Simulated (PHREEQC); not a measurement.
PHREEQC input (ion-association model, wateq4f.dat):

```
SOLUTION 1
  temp 20
  units mol/kgw
  pH 7 charge
  N(5) 0.106
  Pb 0.053
  As(5) 0.00011
  S(6) 7.7e-05
  Cl 0.27
  Na 0.27
END
```

Output (species under 1e-10 mol/kgw left out):

```
Initial solution 1.

-----------------------------Solution composition------------------------------

	Elements           Molality       Moles

	As(5)             1.100e-04   1.100e-04
	Cl                2.700e-01   2.700e-01
	N(5)              1.060e-01   1.060e-01
	Na                2.700e-01   2.700e-01
	Pb                5.300e-02   5.300e-02
	S(6)              7.700e-05   7.700e-05

----------------------------Description of solution----------------------------

                                       pH  =   3.690      Charge balance
                                       pe  =   4.000
                        Activity of water  =   0.989
                 Ionic strength (mol/kgw)  =   3.440e-01
                       Mass of water (kg)  =   1.000e+00
                 Total alkalinity (eq/kg)  =  -2.640e-04
                       Temperature (°C)  =  20.00
                  Electrical balance (eq)  =   6.118e-15
 Percent error, 100*(Cat-|An|)/(Cat+|An|)  =   0.00
                               Iterations  =   8
                                  Total H  = 1.110129e+02
                                  Total O  = 5.582497e+01

----------------------------Distribution of species----------------------------

                                               Log       Log       Log    mole V
   Species          Molality    Activity  Molality  Activity     Gamma  cm³/mol

   H+              2.620e-04   2.040e-04    -3.582    -3.690    -0.109      0.00
   H2O             5.551e+01   9.889e-01     1.744    -0.005     0.000     18.05
As(5)         1.100e-04
   H2AsO4-         1.071e-04   7.852e-05    -3.970    -4.105    -0.135     (0)
   H3AsO4          2.813e-06   3.045e-06    -5.551    -5.516     0.034     (0)
   HAsO4-2         9.012e-08   2.604e-08    -7.045    -7.584    -0.539     (0)
Cl            2.700e-01
   Cl-             2.281e-01   1.534e-01    -0.642    -0.814    -0.172     (0)
   PbCl+           2.834e-02   2.078e-02    -1.548    -1.682    -0.135     (0)
   PbCl2           5.133e-03   5.556e-03    -2.290    -2.255     0.034     (0)
   PbCl3-          8.950e-04   6.562e-04    -3.048    -3.183    -0.135     (0)
   PbCl4-2         1.603e-04   4.634e-05    -3.795    -4.334    -0.539     (0)
N(5)          1.060e-01
   NO3-            1.009e-01   6.543e-02    -0.996    -1.184    -0.188     (0)
   PbNO3+          5.094e-03   3.735e-03    -2.293    -2.428    -0.135     (0)
Na            2.700e-01
   Na+             2.700e-01   1.947e-01    -0.569    -0.711    -0.142     (0)
   NaSO4-          1.355e-05   9.689e-06    -4.868    -5.014    -0.146     (0)
Pb            5.300e-02
   PbCl+           2.834e-02   2.078e-02    -1.548    -1.682    -0.135     (0)
   Pb+2            1.335e-02   3.859e-03    -1.874    -2.413    -0.539     (0)
   PbCl2           5.133e-03   5.556e-03    -2.290    -2.255     0.034     (0)
   PbNO3+          5.094e-03   3.735e-03    -2.293    -2.428    -0.135     (0)
   PbCl3-          8.950e-04   6.562e-04    -3.048    -3.183    -0.135     (0)
   PbCl4-2         1.603e-04   4.634e-05    -3.795    -4.334    -0.539     (0)
   PbSO4           2.056e-05   2.225e-05    -4.687    -4.653     0.034     (0)
   Pb2OH+3         5.146e-07   3.151e-08    -6.289    -7.502    -1.213     (0)
   PbOH+           4.975e-07   3.647e-07    -6.303    -6.438    -0.135     (0)
   Pb(SO4)2-2      4.143e-09   1.197e-09    -8.383    -8.922    -0.539     (0)
S(6)          7.700e-05
   SO4-2           4.262e-05   1.025e-05    -4.370    -4.989    -0.619     (0)
   PbSO4           2.056e-05   2.225e-05    -4.687    -4.653     0.034     (0)
   NaSO4-          1.355e-05   9.689e-06    -4.868    -5.014    -0.146     (0)
   HSO4-           2.636e-07   1.828e-07    -6.579    -6.738    -0.159     (0)
   Pb(SO4)2-2      4.143e-09   1.197e-09    -8.383    -8.922    -0.539     (0)

------------------------------Saturation indices-------------------------------

  Phase               SI** log IAP   log K(293 K,   1 atm)

  Anglesite         0.41     -7.40   -7.82  PbSO4
  As2O5(cr)       -19.34    -11.02    8.32  As2O5
  Cotunnite         0.80     -4.04   -4.84  PbCl2
  H2(g)           -15.38    -18.51   -3.13  H2
  H2O(g)           -1.65     -0.00    1.64  H2O
  Halite           -3.10     -1.52    1.57  NaCl
  Larnakite        -2.24     -2.44   -0.20  PbO:PbSO4
  Litharge         -7.96      4.96   12.92  PbO
  Massicot         -8.16      4.96   13.12  PbO
  Minium          -44.71     30.26   74.97  Pb3O4
  Mirabilite       -5.11     -6.46   -1.35  Na2SO4:10H2O
  O2(g)           -54.16    -57.01   -2.85  O2
  Pb(OH)2          -3.37      4.96    8.32  Pb(OH)2
  Pb2O(OH)2       -16.28      9.92   26.20  PbO:Pb(OH)2
  Pb2O3           -35.74     25.30   61.04  Pb2O3
  Pb3(AsO4)2       -3.03    -38.44  -35.40  Pb3(AsO4)2
  Pb3O2SO4         -8.14      2.52   10.66  PbSO4:2PbO
  Pb4(OH)6SO4     -13.63      7.47   21.10  Pb4(OH)6SO4
  Pb4O3SO4        -15.05      7.48   22.54  PbSO4:3PbO
  PbMetal         -14.68    -10.41    4.26  Pb
  PbO:0.3H2O       -8.02      4.96   12.98  PbO:0.33H2O
  Plattnerite     -29.85     20.34   50.18  PbO2
  Thenardite       -6.24     -6.41   -0.17  Na2SO4

**For a gas, SI = log10(fugacity). Fugacity = pressure * phi / 1 atm.
  For ideal gases, phi = 1.
```

No solid was allowed to form. Saturation is exceeded, for instance for Cotunnite, Anglesite; the values hold only as long as no solid forms. Complexes and solids missing from the database can't appear. The database has no arsenate complexes of Pb. Rows of some solids may be left out of the saturation table. The pe isn't typed and stays at its default of 4, so the indices of metals, sulfur and redox gases mean little.
